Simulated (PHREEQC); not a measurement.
PHREEQC input (Pitzer model, pitzer.dat):

```
SOLUTION 1
  temp 20
  units mmol/kgw
  pH 7 charge
  Si 0.81
END
```

Output (species under 1e-08 mol/kgw left out):

```
Initial solution 1.

-----------------------------Solution composition------------------------------

	Elements           Molality       Moles

	Si                8.100e-04   8.100e-04

----------------------------Description of solution----------------------------

                                       pH  =   6.486      Charge balance
                                       pe  =   4.000
    Specific Conductance (µS/cm,  20°C)  = 0
                        Density (g/cm³)  =   0.99824
                               Volume (L)  =   1.00184
                        Activity of water  =   1.000
                 Ionic strength (mol/kgw)  =   3.267e-07
                       Mass of water (kg)  =   1.000e+00
                 Total alkalinity (eq/kg)  =   4.328e-21
                       Temperature (°C)  =  20.00
                  Electrical balance (eq)  =  -4.328e-21
 Percent error, 100*(Cat-|An|)/(Cat+|An|)  =  -0.00
                               Iterations  =   6
                         Gamma iterations  =   2
                      Osmotic coefficient  =   1.00000
                         Density of water  =   0.99820
                                  Total H  = 1.110157e+02
                                  Total O  = 5.550946e+01

----------------------------Distribution of species----------------------------

                                                    MacInnes  MacInnes
                                MacInnes       Log       Log       Log    mole V
   Species          Molality    Activity  Molality  Activity     Gamma  cm³/mol

   H+              3.267e-07   3.265e-07    -6.486    -6.486    -0.000      0.00
   OH-             2.098e-08   2.097e-08    -7.678    -7.678    -0.000     -4.36
   H2O             5.551e+01   1.000e+00     1.744    -0.000     0.000     18.05
Si            8.100e-04
   H4SiO4          8.097e-04   8.097e-04    -3.092    -3.092     0.000     52.53
   H3SiO4-         3.057e-07   3.055e-07    -6.515    -6.515    -0.000     27.81

------------------------------Saturation indices-------------------------------

  Phase               SI** log IAP   log K(293 K,   1 atm)

  Chalcedony        0.52     -3.09   -3.61  SiO2
  H2O(g)           -1.63     -0.00    1.63  H2O
  Quartz            0.96     -3.09   -4.05  SiO2
  SiO2(a)          -0.39     -3.09   -2.71  SiO2

**For a gas, SI = log10(fugacity). Fugacity = pressure * phi / 1 atm.
  For ideal gases, phi = 1.
```

This is a speciation only: nothing precipitates in the calculation. Rows of some solids may be left out of the saturation table. The pe isn't typed and stays at its default of 4, so the indices of metals, sulfur and redox gases mean little. The printed conductance leaves out ions that have no diffusion coefficient in the database.
